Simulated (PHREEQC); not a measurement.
Part of a PHREEQC output (ion-association model, phreeqc.dat) (species under 1e-09 mol/kgw left out):

```
Initial solution 1.

-----------------------------Solution composition------------------------------

	Elements           Molality       Moles

	Cl                1.050e-03   1.050e-03
	Li                1.560e-04   1.560e-04
	Mg                5.200e-05   5.200e-05
	S(6)              1.300e-04   1.300e-04

----------------------------Description of solution----------------------------

                                       pH  =   3.001      Charge balance
                                       pe  =   4.000
    Specific Conductance (µS/cm,  25°C)  = 460
                        Density (g/cm³)  =   0.99708
                               Volume (L)  =   1.00299
                        Activity of water  =   1.000
                 Ionic strength (mol/kgw)  =   1.467e-03
                       Mass of water (kg)  =   1.000e+00
                 Total alkalinity (eq/kg)  =  -1.050e-03
                       Temperature (°C)  =  25.00
                  Electrical balance (eq)  =   1.626e-19
 Percent error, 100*(Cat-|An|)/(Cat+|An|)  =   0.00
                               Iterations  =   6
                                  Total H  = 1.110135e+02
                                  Total O  = 5.550674e+01

----------------------------Distribution of species----------------------------

                                               Log       Log       Log    mole V
   Species          Molality    Activity  Molality  Activity     Gamma  cm³/mol

   H+              1.040e-03   9.987e-04    -2.983    -3.001    -0.018      0.00
   H2O             5.551e+01   1.000e+00     1.744    -0.000     0.000     18.07
Cl            1.050e-03
   Cl-             1.050e-03   1.006e-03    -2.979    -2.997    -0.019     18.08
Li            1.560e-04
   Li+             1.559e-04   1.495e-04    -3.807    -3.825    -0.018     -1.40
   LiSO4-          6.827e-08   6.544e-08    -7.166    -7.184    -0.018     (0)
Mg            5.200e-05
   Mg+2            5.099e-05   4.312e-05    -4.293    -4.365    -0.073    -21.80
   MgSO4           1.013e-06   1.013e-06    -5.994    -5.994     0.000      5.84
S(6)          1.300e-04
   SO4-2           1.188e-04   1.002e-04    -3.925    -3.999    -0.074     14.54
   HSO4-           1.016e-05   9.734e-06    -4.993    -5.012    -0.019     40.28
   MgSO4           1.013e-06   1.013e-06    -5.994    -5.994     0.000      5.84
   LiSO4-          6.827e-08   6.544e-08    -7.166    -7.184    -0.018     (0)

------------------------------Saturation indices-------------------------------

  Phase               SI** log IAP   log K(298 K,   1 atm)

  H2(g)           -14.05    -17.15   -3.10  H2
  H2O(g)           -1.50     -0.00    1.50  H2O
  O2(g)           -55.19    -58.08   -2.89  O2

**For a gas, SI = log10(fugacity). Fugacity = pressure * phi / 1 atm.
  For ideal gases, phi = 1.
```

**Question.** What share of the S does its main species hold, and what mean charge does dissolved S carry?

**Answer.** SO4-2 holds 91 % of the S; over all its species the charge per S is -1.91.

This is a speciation only: nothing precipitates in the calculation. Rows of some solids may be left out of the saturation table. The pe isn't typed and stays at its default of 4, so the indices of metals, sulfur and redox gases mean little.
